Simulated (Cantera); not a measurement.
An adiabatic, constant-volume homogeneous reactor starts with C₂H₄ : O₂ : N₂ = 1 : 1.8 : 30 (molar parts), at 1248 K and 38000 Pa.

Cantera simulation using GRI-Mech 3.0 (53 species, 325 reactions); the numbers are that mechanism's predictions, not measurements. GRI-Mech 3.0 was tuned for natural gas; its chemistry of ethylene as a main component is partial and can be far from experiment.

Task: Predict: time of steepest temperature rise; temperature at 2.00 s; equilibrium temperature; x(O₂) at 2.00 s; x(CO₂) at 2.00 s.

Result: 
| Item | Value |
|---|---|
| time of steepest temperature rise | 0.737 ms |
| temperature at 2.00 s | 1983 K |
| equilibrium temperature | 1983 K |
| x(O₂) at 2.00 s | 1.86e-7 (gas-phase equilibrium 1.87e-7) |
| x(CO₂) at 2.00 s | 0.0134 (gas-phase equilibrium 0.0134) |
